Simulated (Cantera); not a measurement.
Predominance diagram of Sr at 1600 K against the partial pressures of O2 and F2 (log10, bar). Cantera with NASA thermochemical tables; ideal gases at 1 bar, condensed phases pure. Candidates: Sr(l), SrF2(s), SrO(s). Only these pure phases compete in this equilibrium. Not in the tables: the peroxide, oxide halides.

Problem. Which phase is stable at these pairs, and which metal-bearing vapour leads over it? (-4.8, -15.8); (-4.4, -4.5); (-1.2, 0); (-3.6, -24.8); (-1.2, -13.5); (-3.2, -20.2); (-5.2, -11.2)

Solution. 
| log p(O2) | log p(F2) | phase | chief vapour | log p (bar) |
|---|---|---|---|---|
| -4.8 | -15.8 | SrF2(s) | SrF2 | -4.8 |
| -4.4 | -4.5 | SrF2(s) | SrF2 | -4.8 |
| -1.2 | 0 | SrF2(s) | SrF2 | -4.8 |
| -3.6 | -24.8 | SrO(s) | SrO | -10.5 |
| -1.2 | -13.5 | SrF2(s) | SrF2 | -4.8 |
| -3.2 | -20.2 | SrO(s) | SrF2 | -6.4 |
| -5.2 | -11.2 | SrF2(s) | SrF2 | -4.8 |
